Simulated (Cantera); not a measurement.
A closed system holds: 1 mol acetone, 0.044 mol CO2, 1.8 mol H2, held at 2998.15 K and 1 atm.

Method: chemical equilibrium by Gibbs-energy minimisation in Cantera with the NASA 1993 tables (ideal gas, pure condensed phases). Candidate condensed phases: C, C6H6, C7H8, C8H18, H2O; 110 gas species. The feed counts by its element totals alone. The numbers say what is thermodynamically allowed, not how fast it happens.

Base state: H2 0.657, CO 0.173, H 0.126, C2H2 (acetylene) 0.0406, C2H 0.00134, C4H2 0.00105, C3 0.000302, C2H2 (vinylidene) 0.000128 (mole fractions); condensed: C(graphite).

Question: What changes in the equilibrium state with this change: acetone replaced by C2H6?

Answer: 
```csv
species,before,after
H2,0.657,0.792
H,0.126,0.139
C2H2 (acetylene),0.0406,0.0490
CO,0.173,0.0167
CH4,3.42e-5,4.97e-5
C2H3 (vinyl),1.01e-5,1.33e-5
C3H3 (propargyl),1.52e-5,2.02e-5
"C(graphite), mol",1.39,1.39
```

Question: What changes in the equilibrium state with this change: temperature from 2998.15 K to 1425 K?

Answer: 
| species | before | after |
|---|---|---|
| H2 | 0.657 | 0.812 |
| CO | 0.173 | 0.185 |
| CH4 | 3.42e-5 | 0.00252 |
| H | 0.126 | 6.11e-6 |
| C2H2 (acetylene) | 0.0406 | 2.86e-6 |
| C2H | 0.00134 | <1e-9 |
| C4H2 | 0.00105 | <1e-9 |
| C3 | 0.000302 | <1e-9 |
| C(graphite), mol | 1.39 | 1.94 |

Question: What changes in the equilibrium state with this change: temperature from 2998.15 K to 1975 K?

Answer: 
```csv
species,before,after
H2,0.657,0.813
CO,0.173,0.185
H,0.126,0.00123
C2H2 (acetylene),0.0406,0.000528
C3,0.000302,<1e-9
C2H,0.00134,1.37e-8
C,4.91e-5,<1e-9
"C(graphite), mol",1.39,1.95
```
